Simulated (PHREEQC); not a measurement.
0.44 mol of Quartz (SiO2) reacts with 1 kg of water holding 0.0056 mol/kgw NaCl at 25 °C by the database's rate law, with 4.3 m² per mol, salt factor 9.4. Oxygen is held at 0.21 atm. The system is closed to CO2. Solids allowed: Halite. Others were left out.

Base run: PHREEQC, ion-association model, phreeqc.dat. Each further column changes one thing. The table gives dissolved Si (mol/kgw).

| time (s) | base | surface area ten times larger | temperature from 25 to 40 °C |
|---|---|---|---|
| 100000 | 3.61e-8 | 3.60e-7 | 2.05e-7 |
| 251000 | 9.07e-8 | 9.02e-7 | 5.15e-7 |
| 631000 | 2.28e-7 | 2.25e-6 | 1.29e-6 |
| 1580000 | 5.69e-7 | 5.55e-6 | 3.22e-6 |
| 3980000 | 1.43e-6 | 1.34e-5 | 7.99e-6 |
| 6310000 | 2.25e-6 | 2.05e-5 | 1.25e-5 |
| 1.58e7 | 5.55e-6 | 4.40e-5 | 2.96e-5 |
| 3.98e7 | 1.34e-5 | 7.82e-5 | 6.49e-5 |
| 1.00e8 | 3.05e-5 | 0.000101 | 0.000119 |

 Constants without temperature data keep their 25 °C values here.
